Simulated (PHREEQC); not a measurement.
Consider water at 25 °C with 0.21 mol/kgw H2SO4, 0.037 mol/kgw Na2SO4 and 0.0006 mol/kgw H4SiO4. Closed to the air; pH follows from the charge balance.

Computed with PHREEQC (Pitzer model, pitzer.dat).

Question: Give the saturation index SI = log(IAP/K) of Mirabilite (Na2SO4:10H2O), SiO2(a) (SiO2), Thenardite (Na2SO4), before anything precipitates. Which could form?

Answer: Mirabilite -3.44; SiO2(a) -0.55; Thenardite -4.34. All of them are undersaturated. (pH 0.75.)

A positive SI says that a solid can form, not how fast.
